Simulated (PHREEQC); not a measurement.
Part of a PHREEQC output (ion-association model, phreeqc.dat) (species under 1e-09 mol/kgw left out):

```
Initial solution 1.

-----------------------------Solution composition------------------------------

	Elements           Molality       Moles

	Cu(2)             1.900e-02   1.900e-02
	Na                5.200e-03   5.200e-03
	S(6)              2.206e-02   2.206e-02

----------------------------Description of solution----------------------------

                                       pH  =   3.325      Charge balance
                                       pe  =   4.000
    Specific Conductance (µS/cm,  25°C)  = 3105
                        Density (g/cm³)  =   1.00046
                               Volume (L)  =   1.00298
                        Activity of water  =   0.999
                 Ionic strength (mol/kgw)  =   5.536e-02
                       Mass of water (kg)  =   1.000e+00
                 Total alkalinity (eq/kg)  =  -9.200e-04
                       Temperature (°C)  =  25.00
                  Electrical balance (eq)  =   7.931e-12
 Percent error, 100*(Cat-|An|)/(Cat+|An|)  =   0.00
                               Iterations  =  10
                                  Total H  = 1.110134e+02
                                  Total O  = 5.559446e+01

----------------------------Distribution of species----------------------------

                                               Log       Log       Log    mole V
   Species          Molality    Activity  Molality  Activity     Gamma  cm³/mol

   H+              5.572e-04   4.734e-04    -3.254    -3.325    -0.071      0.00
   H2O             5.551e+01   9.993e-01     1.744    -0.000     0.000     18.07
Cu(2)         1.900e-02
   Cu+2            1.181e-02   5.549e-03    -1.928    -2.256    -0.328    -26.10
   CuSO4           7.193e-03   7.285e-03    -2.143    -2.138     0.006     13.09
   CuOH+           1.447e-07   1.171e-07    -6.840    -6.931    -0.092     (0)
   Cu2(OH)2+2      1.359e-08   6.004e-09    -7.867    -8.222    -0.355     (0)
Na            5.200e-03
   Na+             5.038e-03   4.127e-03    -2.298    -2.384    -0.087     -1.20
   NaSO4-          1.616e-04   1.330e-04    -3.792    -3.876    -0.085     15.55
S(6)          2.206e-02
   SO4-2           1.434e-02   6.430e-03    -1.843    -2.192    -0.348     15.28
   CuSO4           7.193e-03   7.285e-03    -2.143    -2.138     0.006     13.09
   HSO4-           3.630e-04   2.959e-04    -3.440    -3.529    -0.089     40.46
   NaSO4-          1.616e-04   1.330e-04    -3.792    -3.876    -0.085     15.55

------------------------------Saturation indices-------------------------------

  Phase               SI** log IAP   log K(298 K,   1 atm)

  H2(g)           -14.70    -17.80   -3.10  H2
  H2O(g)           -1.50     -0.00    1.50  H2O
  O2(g)           -53.89    -56.78   -2.89  O2

**For a gas, SI = log10(fugacity). Fugacity = pressure * phi / 1 atm.
  For ideal gases, phi = 1.
```

Q: What share of the Na does its main species hold, and what mean charge does dissolved Na carry?

A: Na+ holds 97 % of the Na; over all its species the charge per Na is 0.94.

This is a speciation only: nothing precipitates in the calculation. Species that the database lacks are ignored. Rows of some solids may be left out of the saturation table. The pe isn't typed and stays at its default of 4, so the indices of metals, sulfur and redox gases mean little.
